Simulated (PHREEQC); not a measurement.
Ca(OH)2 is added in steps, without added water, to 1 kg of water holding 1.2 mmol/kgw HF, 0.26 mmol/kgw NH4F and 1.2 mmol/kgw H4SiO4, at 25 °C. Oxygen alone is held at its pressure in air (log pO2 = -0.68). The system is closed to CO2. Only these solids could form: Fluorite, SiO2(a).

Base run: PHREEQC, ion-association model, phreeqc.dat. Each further column changes one thing. The table gives H3SiO4- (mol/kgw).

```
Ca(OH)2 added (mol)      base  HF from 0.0012 to 0.0024 mol/kgw  H4SiO4 from 0.0012 to 0.00132 mol/kgw  diluted 2-fold with water  no solid may form
-------------------  --------  --------------------------------  -------------------------------------  -------------------------  -----------------
0                    3.44e-10                          1.97e-10                                    ___                   2.62e-10           3.44e-10
0.0002375            5.33e-10                          2.50e-10                               5.87e-10                        ___           6.62e-10
0.000475              1.36e-9                          3.15e-10                                1.50e-9                   0.000221            2.17e-9
0.0007125            0.000135                          4.23e-10                               0.000139                   0.000465                ___
0.00095              0.000473                               ___                               0.000484                   0.000538           0.000474
0.001187             0.000804                           1.29e-8                               0.000832                   0.000559           0.000804
0.001425              0.00101                          0.000289                                0.00108                   0.000568            0.00101
0.001662              0.00109                          0.000638                                0.00119                   0.000571            0.00109
0.0019                0.00112                          0.000924                                0.00123                   0.000573            0.00112
```

Q: What belongs in the gaps?

A: 
- 0, H4SiO4 from 0.0012 to 0.00132 mol/kgw: 3.79e-10
- 0.0002375, diluted 2-fold with water: 1.25e-9
- 0.0007125, no solid may form: 0.000136
- 0.00095, HF from 0.0012 to 0.0024 mol/kgw: 7.28e-10

SiF6-2 is the database's only silicon fluoride. In at least one series the solution becomes supersaturated in solids that the run did not let form, among them Fluorite.
